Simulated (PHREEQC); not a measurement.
0.032 g of hydrous ferric oxide (600 m²/g; 0.2 weak and 0.005 strong sites per Fe, Dzombak-Morel constants, diffuse double layer) in 1 kg of water with 0.1 mol/kgw of an inert sodium salt and 6.9e-07 mol/kgw ZnSO4, 7.2e-07 mol/kgw NaF and 1.7e-07 mol/kgw PbCl2, at 25 °C; the pH is set by adding NaOH or the inert anion's acid. Oxygen alone is held at its pressure in air (log pO2 = -0.68). CO2 from the air is kept out. Nothing may precipitate in this run.

Computed with PHREEQC (ion-association model, wateq4f.dat).

```csv
pH,S sorbed (%),Zn sorbed (%),F sorbed (%),Pb sorbed (%)
4,86.7,0.0,27.4,11.7
4.5,79.4,0.0,23.8,52.1
5,62.9,0.2,___,89.3
5.5,36.8,1.5,11.4,___
6,13.9,9.8,6.4,___
6.5,3.6,___,3.2,100.0
7,0.7,81.2,___,100.0
7.5,0.1,___,0.6,100.0
8,0.0,99.6,0.2,100.0
8.5,0.0,99.9,0.1,100.0
9,0.0,100.0,0.0,100.0
9.5,0.0,100.0,0.0,100.0
10,0.0,99.9,0.0,100.0
10.5,0.0,99.9,0.0,100.0
11,0.0,99.6,0.0,100.0
11.5,0.0,98.3,0.0,100.0
12,0.0,84.6,0.0,100.0
```

Task: Complete the blanks.

Result: 
- 5, F sorbed (%): 17.7
- 5.5, Pb sorbed (%): 98.4
- 6, Pb sorbed (%): 99.8
- 6.5, Zn sorbed (%): 41.2
- 7, F sorbed (%): 1.4
- 7.5, Zn sorbed (%): 96.8

Species that the database lacks are ignored.
